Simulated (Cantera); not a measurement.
Cantera run:

```python
import numpy as np
import cantera as ct

gas_names = [...]  # 95 gases of nasa_gas.yaml made of C, F, H
cond_names = """
    C(gr) C6H6(L) C7H8(L) C8H18(L),n-octa
""".split()


# ... load() reads the species with a 1 bar reference pressure and builds the phases ...
atoms = {
    'CHF3': {'C': 1, 'H': 1, 'F': 3},
}
top_T = {'C(gr)': 4500}  # K; cautious upper limits of use, not melting points


# ... equilibrate(T, P, feed) seeds the gas with the atoms and calls Mixture.equilibrate('TP', solver="gibbs", rtol=1e-10, max_steps=50000) ...
results = []
feed = {'CHF3': 1}  # mol
P = 1000  # Pa
for T in [1823, 1923, 2023, 2123, 2223, 2323, 2423, 2523, 2623, 2723, 2823]:
    mix = equilibrate(T, P, feed)
    results.append((T, P, feed, dict(zip(mix.species_names, mix.species_moles))))
    x = sorted(zip(gas.X, gas.species_names), reverse=True)
    print(f"T = {T:g} K  P = {P:g} Pa  gas = {mix.phase_moles(0):.4g} mol")
    print("   x: " + "  ".join(f"{s} {v:.3e}" for v, s in x if v > 1e-05))
    print("   condensed (mol): " + ("  ".join(f"{mix.phase(i).name} {mix.phase_moles(i):.4g}"
          for i in range(1, mix.n_phases) if mix.phase_moles(i) > 1e-12) or "none"))
```

It prints:

```
T = 1823 K  P = 1000 Pa  gas = 1.515 mol
   x: HF 6.602e-01  CF4 3.219e-01  CF2 1.262e-02  F 4.228e-03  CF3 1.054e-03
   condensed (mol): C(gr) 0.4916
T = 1923 K  P = 1000 Pa  gas = 1.54 mol
   x: HF 6.495e-01  CF4 3.042e-01  CF2 3.166e-02  F 1.237e-02  CF3 2.188e-03  CF 3.861e-05
   condensed (mol): C(gr) 0.4795
T = 2023 K  P = 1000 Pa  gas = 1.596 mol
   x: HF 6.268e-01  CF4 2.676e-01  CF2 6.961e-02  F 3.191e-02  CF3 3.983e-03  CF 1.657e-04
   condensed (mol): C(gr) 0.4554
T = 2123 K  P = 1000 Pa  gas = 1.708 mol
   x: HF 5.853e-01  CF4 2.042e-01  CF2 1.313e-01  F 7.249e-02  CF3 6.098e-03  CF 5.951e-04
   condensed (mol): C(gr) 0.4154
T = 2223 K  P = 1000 Pa  gas = 1.902 mol
   x: HF 5.258e-01  CF2 2.024e-01  F 1.425e-01  CF4 1.202e-01  CF3 7.253e-03  CF 1.771e-03  H 1.407e-05
   condensed (mol): C(gr) 0.3692
T = 2323 K  P = 1000 Pa  gas = 2.15 mol
   x: HF 4.650e-01  CF2 2.405e-01  F 2.365e-01  CF4 4.753e-02  CF3 6.088e-03  CF 4.286e-03  H 2.968e-05  C2F2 1.134e-05
   condensed (mol): C(gr) 0.3584
T = 2423 K  P = 1000 Pa  gas = 2.372 mol
   x: HF 4.215e-01  F 3.334e-01  CF2 2.203e-01  CF4 1.247e-02  CF 8.523e-03  CF3 3.595e-03  H 6.754e-05  C2F2 1.633e-05  C3 1.442e-05
   condensed (mol): C(gr) 0.4189
T = 2523 K  P = 1000 Pa  gas = 2.542 mol
   x: F 4.181e-01  HF 3.932e-01  CF2 1.695e-01  CF 1.464e-02  CF4 2.536e-03  CF3 1.688e-03  H 1.611e-04  C3 7.085e-05  C 2.277e-05  C2F2 1.905e-05
   condensed (mol): C(gr) 0.5205
T = 2623 K  P = 1000 Pa  gas = 2.68 mol
   x: F 4.849e-01  HF 3.728e-01  CF2 1.176e-01  CF 2.269e-02  CF3 6.986e-04  CF4 4.566e-04  H 3.867e-04  C3 3.071e-04  C 8.334e-05  C2 2.897e-05  C2F2 1.942e-05
   condensed (mol): C(gr) 0.618
T = 2723 K  P = 1000 Pa  gas = 2.792 mol
   x: F 5.312e-01  HF 3.572e-01  CF2 7.626e-02  CF 3.244e-02  C3 1.191e-03  H 9.189e-04  C 2.771e-04  CF3 2.682e-04  C2 1.145e-04  CF4 7.744e-05  C2F2 1.800e-05
   condensed (mol): C(gr) 0.6839
T = 2823 K  P = 1000 Pa  gas = 2.885 mol
   x: F 5.570e-01  HF 3.445e-01  CF2 4.727e-02  CF 4.352e-02  C3 4.180e-03  H 2.140e-03  C 8.456e-04  C2 4.100e-04  CF3 9.849e-05  C5 4.328e-05  C2F2 1.555e-05  CF4 1.283e-05  C2H 1.010e-05
   condensed (mol): C(gr) 0.6959
```

Method: chemical equilibrium by Gibbs-energy minimisation in Cantera with the NASA 1993 tables (ideal gas, pure condensed phases). Gases not in the tables: C2F6 and larger saturated fluorocarbons.
